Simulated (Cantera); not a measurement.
An adiabatic, constant-pressure homogeneous reactor starts with 6.54 % C2H4, 19.6 % O2, 73.9 % N2, equivalence ratio 1.0, at 1175 K and 0.987 atm.

Cantera simulation using GRI-Mech 3.0 (53 species, 325 reactions); the numbers are that mechanism's predictions, not measurements. GRI-Mech 3.0 was tuned for natural gas; its chemistry of ethylene as a main component is partial and can be far from experiment.

Task: Predict: time of steepest temperature rise; temperature at 2.00 s; equilibrium temperature; x(O2) at 2.00 s; x(NO2) at 2.00 s.

Result: 
```json
{
  "time_of_steepest_temperature_rise": "0.791 ms",
  "temperature at 2.00 s": "2701 K",
  "equilibrium_temperature": "2701 K",
  "x(O2) at 2.00 s": "0.0210 (gas-phase equilibrium 0.0210)",
  "x(NO2) at 2.00 s": "2.21e-6 (gas-phase equilibrium 2.21e-6)"
}
```
